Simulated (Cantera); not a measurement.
## Adiabatic ignition

An adiabatic, constant-volume homogeneous reactor starts with CH4 : C2H6 : O2 : N2 = 1 : 0.26 : 1.16 : 4.38 (molar parts), at 1025 K and 13500 Torr.

Computed with Cantera and GRI-Mech 3.0 (53 species, 325 reactions). The pressure lies above the range GRI-Mech 3.0 was tuned for (to about 10 atm).

```
t (s)     T (K)  P (bar)    x CH4  x C2H6     x O2    x H2O2      x OH   x CH2CO     x N2O
--------  -----  -------  -------  ------  -------  --------  --------  --------  --------
8.00e-6    1025     18.0    0.147  0.0382    0.171  4.13e-11    <1e-12    <1e-12    <1e-12
2.36e-5    1025     18.0    0.147  0.0382    0.171  4.48e-10    <1e-12    <1e-12    <1e-12
6.96e-5    1025     18.0    0.147  0.0382    0.171   4.99e-9  1.06e-12    <1e-12    <1e-12
0.000205   1025     18.0    0.147  0.0382    0.171   4.91e-8  3.83e-12    <1e-12    <1e-12
0.000606   1025     18.0    0.147  0.0382    0.171   4.61e-7  2.90e-11  1.26e-12  1.16e-12
0.00179    1025     18.0    0.147  0.0382    0.171   7.91e-6  6.15e-10  4.38e-10  2.01e-11
0.00528    1039     18.3    0.146  0.0365    0.168  0.000263   2.92e-8   1.44e-6  4.44e-10
0.0156     2163     48.5  2.21e-6  <1e-12  1.96e-9  7.67e-11   1.44e-5   1.12e-9  2.50e-10
0.0459     2163     48.5  1.08e-6  <1e-12  1.96e-9  7.67e-11   1.44e-5  5.51e-10  2.51e-10
0.136      2163     48.5  1.08e-6  <1e-12  1.96e-9  7.67e-11   1.44e-5  5.51e-10  2.54e-10
0.400      2163     48.5  1.08e-6  <1e-12  1.96e-9  7.67e-11   1.44e-5  5.51e-10  2.62e-10
```
x: mole fraction; the columns are a selection and need not sum to one.

```yaml
time_of_steepest_temperature_rise: 6.51 ms
temperature at 0.400 s: 2163 K
equilibrium_temperature: 2163 K
x(CH4) at 0.400 s: 1.08e-6 (gas-phase equilibrium 1.17e-6)
x(C2H6) at 0.400 s: <1e-12 (gas-phase equilibrium <1e-12)
x(O2) at 0.400 s: 1.96e-9 (gas-phase equilibrium 1.96e-9)
```
